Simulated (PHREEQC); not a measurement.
Part of a PHREEQC output (ion-association model, phreeqc.dat) (species under 1e-09 mol/kgw left out):

```
Initial solution 1.

-----------------------------Solution composition------------------------------

	Elements           Molality       Moles

	F                 4.693e-02   4.693e-02
	K                 5.300e-04   5.300e-04
	S(6)              1.100e-04   1.100e-04
	Si                6.100e-03   6.100e-03

----------------------------Description of solution----------------------------

                                       pH  =   1.950      Charge balance
                                       pe  =   4.000
    Specific Conductance (µS/cm,  20°C)  = 3635
                        Density (g/cm³)  =   0.99893
                               Volume (L)  =   1.00218
                        Activity of water  =   0.999
                 Ionic strength (mol/kgw)  =   1.928e-02
                       Mass of water (kg)  =   1.000e+00
                 Total alkalinity (eq/kg)  =  -4.662e-02
                       Temperature (°C)  =  20.00
                  Electrical balance (eq)  =  -7.046e-14
 Percent error, 100*(Cat-|An|)/(Cat+|An|)  =  -0.00
                               Iterations  =  11
                                  Total H  = 1.110347e+02
                                  Total O  = 5.550666e+01

----------------------------Distribution of species----------------------------

                                               Log       Log       Log    mole V
   Species          Molality    Activity  Molality  Activity     Gamma  cm³/mol

   H+              1.259e-02   1.122e-02    -1.900    -1.950    -0.050      0.00
   H2O             5.551e+01   9.995e-01     1.744    -0.000     0.000     18.05
F             4.693e-02
   HF              9.571e-03   9.614e-03    -2.019    -2.017     0.002     12.26
   SiF6-2          6.098e-03   3.601e-03    -2.215    -2.444    -0.229     42.61
   F-              7.179e-04   6.244e-04    -3.144    -3.205    -0.061     -1.29
   HF2-            2.529e-05   2.209e-05    -4.597    -4.656    -0.059     21.91
K             5.300e-04
   K+              5.299e-04   4.612e-04    -3.276    -3.336    -0.060      8.93
   KSO4-           1.316e-07   1.156e-07    -6.881    -6.937    -0.056     34.06
S(6)          1.100e-04
   SO4-2           6.612e-05   3.897e-05    -4.180    -4.409    -0.230     14.18
   HSO4-           4.375e-05   3.821e-05    -4.359    -4.418    -0.059     40.00
   KSO4-           1.316e-07   1.156e-07    -6.881    -6.937    -0.056     34.06
Si            6.100e-03
   SiF6-2          6.098e-03   3.601e-03    -2.215    -2.444    -0.229     42.61
   H4SiO4          1.574e-06   1.581e-06    -5.803    -5.801     0.002     52.53

------------------------------Saturation indices-------------------------------

  Phase               SI** log IAP   log K(293 K,   1 atm)

  Chalcedony       -2.19     -5.80   -3.61  SiO2
  H2(g)           -11.94    -15.03   -3.09  H2
  H2O(g)           -1.63     -0.00    1.63  H2O
  O2(g)           -61.11    -63.97   -2.85  O2
  Quartz           -1.75     -5.80   -4.06  SiO2
  SiO2(a)          -3.05     -5.80   -2.75  SiO2

**For a gas, SI = log10(fugacity). Fugacity = pressure * phi / 1 atm.
  For ideal gases, phi = 1.
```

Question: What share of the F does its main species hold, and what mean charge does dissolved F carry?

Answer: SiF6-2 holds 78 % of the F; over all its species the charge per F is -0.28.

No solid was allowed to form. SiF6-2 is the database's only silicon fluoride. Rows of some solids may be left out of the saturation table. The pe isn't typed and stays at its default of 4, so the indices of metals, sulfur and redox gases mean little. The printed conductance leaves out ions that have no diffusion coefficient in the database.
